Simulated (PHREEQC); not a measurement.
PHREEQC input (ion-association model, wateq4f.dat):

```
SOLUTION 1
  temp 20
  units mmol/kgw
  pH 2.23
  pe 9.8
  Na 19.5
  K 4.05
  Ca 6.06
  Mg 1.5
  Cl 8.16
  S(6) 21.3
  Al 0.0616
  Pb 0.115
  N(5) 0.146
END
```

Output (species under 1e-12 mol/kgw left out):

```
Initial solution 1.

-----------------------------Solution composition------------------------------

	Elements           Molality       Moles

	Al                6.160e-05   6.160e-05
	Ca                6.060e-03   6.060e-03
	Cl                8.160e-03   8.160e-03
	K                 4.050e-03   4.050e-03
	Mg                1.500e-03   1.500e-03
	N(5)              1.460e-04   1.460e-04
	Na                1.950e-02   1.950e-02
	Pb                1.150e-04   1.150e-04
	S(6)              2.130e-02   2.130e-02

----------------------------Description of solution----------------------------

                                       pH  =   2.230
                                       pe  =   9.800
                        Activity of water  =   0.999
                 Ionic strength (mol/kgw)  =   5.903e-02
                       Mass of water (kg)  =   1.000e+00
                 Total alkalinity (eq/kg)  =  -1.092e-02
                       Temperature (°C)  =  20.00
                  Electrical balance (eq)  =  -9.032e-04
 Percent error, 100*(Cat-|An|)/(Cat+|An|)  =  -1.12
                               Iterations  =   8
                                  Total H  = 1.110234e+02
                                  Total O  = 5.559185e+01

----------------------------Distribution of species----------------------------

                                               Log       Log       Log    mole V
   Species          Molality    Activity  Molality  Activity     Gamma  cm³/mol

   H+              6.944e-03   5.888e-03    -2.158    -2.230    -0.072      0.00
   OH-             1.437e-12   1.152e-12   -11.843   -11.939    -0.096     (0)
   H2O             5.551e+01   9.989e-01     1.744    -0.000     0.000     18.05
Al            6.160e-05
   AlSO4+          4.439e-05   3.605e-05    -4.353    -4.443    -0.090     (0)
   Al+3            8.740e-06   1.983e-06    -5.058    -5.703    -0.644     (0)
   Al(SO4)2-       8.420e-06   6.836e-06    -5.075    -5.165    -0.090     (0)
   AlHSO4+2        4.135e-08   1.807e-08    -7.384    -7.743    -0.360     (0)
   AlOH+2          5.307e-09   2.405e-09    -8.275    -8.619    -0.344     (0)
   Al(OH)2+        2.486e-12   2.040e-12   -11.605   -11.690    -0.086     (0)
Ca            6.060e-03
   Ca+2            3.920e-03   1.784e-03    -2.407    -2.749    -0.342     (0)
   CaSO4           2.057e-03   2.085e-03    -2.687    -2.681     0.006     (0)
   CaHSO4+         8.336e-05   6.777e-05    -4.079    -4.169    -0.090     (0)
Cl            8.160e-03
   Cl-             8.155e-03   6.549e-03    -2.089    -2.184    -0.095     (0)
   PbCl+           5.212e-06   4.238e-06    -5.283    -5.373    -0.090     (0)
   PbCl2           4.772e-08   4.837e-08    -7.321    -7.315     0.006     (0)
   PbCl3-          2.999e-10   2.439e-10    -9.523    -9.613    -0.090     (0)
   PbCl4-2         1.682e-12   7.351e-13   -11.774   -12.134    -0.360     (0)
K             4.050e-03
   K+              3.899e-03   3.132e-03    -2.409    -2.504    -0.095     (0)
   KSO4-           1.507e-04   1.237e-04    -3.822    -3.908    -0.086     (0)
Mg            1.500e-03
   Mg+2            9.478e-04   4.433e-04    -3.023    -3.353    -0.330     (0)
   MgSO4           5.522e-04   5.598e-04    -3.258    -3.252     0.006     (0)
N(5)          1.460e-04
   NO3-            1.460e-04   1.162e-04    -3.836    -3.935    -0.099     (0)
   PbNO3+          3.896e-08   3.168e-08    -7.409    -7.499    -0.090     (0)
Na            1.950e-02
   Na+             1.894e-02   1.544e-02    -1.723    -1.811    -0.089     (0)
   NaSO4-          5.607e-04   4.601e-04    -3.251    -3.337    -0.086     (0)
Pb            1.150e-04
   PbSO4           6.281e-05   6.367e-05    -4.202    -4.196     0.006     (0)
   Pb+2            4.220e-05   1.844e-05    -4.375    -4.734    -0.360     (0)
   PbCl+           5.212e-06   4.238e-06    -5.283    -5.373    -0.090     (0)
   Pb(SO4)2-2      4.696e-06   2.052e-06    -5.328    -5.688    -0.360     (0)
   PbCl2           4.772e-08   4.837e-08    -7.321    -7.315     0.006     (0)
   PbNO3+          3.896e-08   3.168e-08    -7.409    -7.499    -0.090     (0)
   PbCl3-          2.999e-10   2.439e-10    -9.523    -9.613    -0.090     (0)
   PbOH+           7.501e-11   6.098e-11   -10.125   -10.215    -0.090     (0)
   PbCl4-2         1.682e-12   7.351e-13   -11.774   -12.134    -0.360     (0)
S(6)          2.130e-02
   SO4-2           1.387e-02   6.141e-03    -1.858    -2.212    -0.354     (0)
   HSO4-           3.891e-03   3.159e-03    -2.410    -2.500    -0.090     (0)
   CaSO4           2.057e-03   2.085e-03    -2.687    -2.681     0.006     (0)
   NaSO4-          5.607e-04   4.601e-04    -3.251    -3.337    -0.086     (0)
   MgSO4           5.522e-04   5.598e-04    -3.258    -3.252     0.006     (0)
   KSO4-           1.507e-04   1.237e-04    -3.822    -3.908    -0.086     (0)
   CaHSO4+         8.336e-05   6.777e-05    -4.079    -4.169    -0.090     (0)
   PbSO4           6.281e-05   6.367e-05    -4.202    -4.196     0.006     (0)
   AlSO4+          4.439e-05   3.605e-05    -4.353    -4.443    -0.090     (0)
   Al(SO4)2-       8.420e-06   6.836e-06    -5.075    -5.165    -0.090     (0)
   Pb(SO4)2-2      4.696e-06   2.052e-06    -5.328    -5.688    -0.360     (0)
   AlHSO4+2        4.135e-08   1.807e-08    -7.384    -7.743    -0.360     (0)

------------------------------Saturation indices-------------------------------

  Phase               SI** log IAP   log K(293 K,   1 atm)

  Al(OH)3(a)      -10.15      0.99   11.13  Al(OH)3
  AlumK            -7.38    -12.64   -5.26  KAl(SO4)2:12H2O
  Alunite          -9.89    -10.66   -0.77  KAl3(SO4)2(OH)6
  Anglesite         0.87     -6.95   -7.82  PbSO4
  Basaluminite    -25.43     -2.73   22.70  Al4(OH)10SO4
  Boehmite         -7.95      0.99    8.94  AlOOH
  Brucite         -16.07      1.11   17.18  Mg(OH)2
  Cotunnite        -4.26     -9.10   -4.84  PbCl2
  Diaspore         -6.20      0.99    7.19  AlOOH
  Epsomite         -3.39     -5.57   -2.18  MgSO4:7H2O
  Gibbsite         -7.41      0.99    8.40  Al(OH)3
  Gypsum           -0.38     -4.96   -4.58  CaSO4:2H2O
  H2(g)           -24.06    -27.19   -3.13  H2
  H2O(g)           -1.64     -0.00    1.64  H2O
  Halite           -5.57     -4.00    1.57  NaCl
  Jurbanite        -2.45     -5.68   -3.23  AlOHSO4
  Larnakite        -7.02     -7.22   -0.20  PbO:PbSO4
  Litharge        -13.20     -0.27   12.92  PbO
  Massicot        -13.39     -0.27   13.12  PbO
  Minium          -51.74     23.24   74.97  Pb3O4
  Mirabilite       -4.49     -5.84   -1.35  Na2SO4:10H2O
  O2(g)           -36.79    -39.65   -2.85  O2
  Pb(OH)2          -8.60     -0.28    8.32  Pb(OH)2
  Pb2O(OH)2       -26.75     -0.55   26.20  PbO:Pb(OH)2
  Pb2O3           -37.53     23.51   61.04  Pb2O3
  Pb3O2SO4        -18.16     -7.50   10.66  PbSO4:2PbO
  Pb4(OH)6SO4     -28.87     -7.77   21.10  Pb4(OH)6SO4
  Pb4O3SO4        -30.31     -7.77   22.54  PbSO4:3PbO
  PbMetal         -28.60    -24.33    4.26  Pb
  PbO:0.3H2O      -13.25     -0.27   12.98  PbO:0.33H2O
  Plattnerite     -26.40     23.78   50.18  PbO2
  Portlandite     -21.48      1.71   23.19  Ca(OH)2
  Thenardite       -5.66     -5.83   -0.17  Na2SO4

**For a gas, SI = log10(fugacity). Fugacity = pressure * phi / 1 atm.
  For ideal gases, phi = 1.
```

No solid was allowed to form. The solution is supersaturated, for example in Anglesite, so a real one may precipitate; this is no full list. Species that the database lacks are ignored. Rows of some solids may be left out of the saturation table.
